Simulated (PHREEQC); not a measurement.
PHREEQC input (ion-association model, phreeqc.dat):

```
SOLUTION 1
  temp 70
  units mmol/kgw
  pH 7 charge
  P 1.639
  K 0.078
END
```

Output (species under 1e-12 mol/kgw left out):

```
Initial solution 1.

-----------------------------Solution composition------------------------------

	Elements           Molality       Moles

	K                 7.800e-05   7.800e-05
	P                 1.639e-03   1.639e-03

----------------------------Description of solution----------------------------

                                       pH  =   2.932      Charge balance
                                       pe  =   4.000
    Specific Conductance (µS/cm,  70°C)  = 1013
                        Density (g/cm³)  =   0.97786
                               Volume (L)  =   1.02281
                        Activity of water  =   1.000
                 Ionic strength (mol/kgw)  =   1.298e-03
                       Mass of water (kg)  =   1.000e+00
                 Total alkalinity (eq/kg)  =  -1.561e-03
                       Temperature (°C)  =  70.00
                  Electrical balance (eq)  =  -8.282e-16
 Percent error, 100*(Cat-|An|)/(Cat+|An|)  =  -0.00
                               Iterations  =   9
                                  Total H  = 1.110173e+02
                                  Total O  = 5.551277e+01

----------------------------Distribution of species----------------------------

                                               Log       Log       Log    mole V
   Species          Molality    Activity  Molality  Activity     Gamma  cm³/mol

   H+              1.220e-03   1.170e-03    -2.914    -2.932    -0.018      0.00
   OH-             1.443e-10   1.381e-10    -9.841    -9.860    -0.019     -4.24
   H2O             5.551e+01   1.000e+00     1.744    -0.000     0.000     18.43
K             7.800e-05
   K+              7.800e-05   7.461e-05    -4.108    -4.127    -0.019      9.84
   KHPO4-          1.247e-11   1.194e-11   -10.904   -10.923    -0.019     35.73
P             1.639e-03
   H2PO4-          1.298e-03   1.243e-03    -2.887    -2.906    -0.019     31.78
   H3PO4           3.411e-04   3.412e-04    -3.467    -3.467     0.000     48.89
   HPO4-2          9.775e-08   8.209e-08    -7.010    -7.086    -0.076      3.79
   KHPO4-          1.247e-11   1.194e-11   -10.904   -10.923    -0.019     35.73

------------------------------Saturation indices-------------------------------

  Phase               SI** log IAP   log K(343 K,   1 atm)

  H2(g)           -14.05    -17.18   -3.14  H2
  H2O(g)           -0.51     -0.00    0.51  H2O
  O2(g)           -42.31    -45.40   -3.09  O2

**For a gas, SI = log10(fugacity). Fugacity = pressure * phi / 1 atm.
  For ideal gases, phi = 1.
```

Precipitation was switched off in this run. Constants without temperature data keep their 25 °C values here. Rows of some solids may be left out of the saturation table. The pe isn't typed and stays at its default of 4, so the indices of metals, sulfur and redox gases mean little. Solids whose constants lack an enthalpy keep their 25 °C log K in the table.
